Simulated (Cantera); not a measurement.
Cantera with NASA thermochemical tables; ideal gases at 1 bar, condensed phases pure. Values are per mole of reaction as written; species without (g) are pure solids or liquids, kept so even where they would boil at 1 bar. The tables' values for C₂F₄ are old estimates.

3 C₂F₄(g) + 4 PbCl₂ ⇌ 4 CF₃(g) + 4 Pb(g) + 2 CCl₄(g), with ΔH° = 2121.2 kJ and ΔS° = 937.4 J/K at 300 K.

Task: How far is the shortcut ΔG° ≈ ΔH°(300 K) − T·ΔS°(300 K) from the full temperature-dependent value at 1075, 1175, 1275, 1375, 1475 K?

Result: 
| T (K) | shortcut (kJ) | full (kJ) | difference (kJ) | difference in log10 K | condensed phases |
|---|---|---|---|---|---|
| 1075 | 1113.5 | 1215.7 | -102.1 | 4.96 | PbCl₂(l) |
| 1175 | 1019.8 | 1151.2 | -131.4 | 5.84 | PbCl₂(l) |
| 1275 | 926.1 | 1088.5 | -162.4 | 6.65 | PbCl₂(l) |
| 1375 | 832.3 | 1027.5 | -195.1 | 7.41 | PbCl₂(l) |
| 1475 | 738.6 | 968.0 | -229.4 | 8.12 | PbCl₂(l) |
The shortcut ignores heat capacities and the phase changes listed.
